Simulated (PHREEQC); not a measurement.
A made-up water analysis in mmol/kgw, 45 °C, pH 6.97, pe 1.7:

```
constituent           mmol/kgw
--------------------  --------
Na                         497
K                         14.6
Ca                        19.9
Mg                        6.89
Cl                         509
S(6)                      23.6
Alkalinity (meq/kgw)     0.716
Si                       0.163
Mn(2)                    0.463
Sr                        13.8
Fe(2)                     2.31
```

Valence states are taken as typed.

The numbers come from PHREEQC with the ion-association model, wateq4f.dat.

Give the saturation index SI = log(IAP/K) of Mirabilite (Na2SO4:10H2O), Epsomite (MgSO4:7H2O), before anything precipitates. Which could form?

Mirabilite -3.43; Epsomite -3.50. All of them are undersaturated. (pH 6.97.)

At this temperature some constants are extrapolated from 25 °C, and those without enthalpy data are left unchanged.
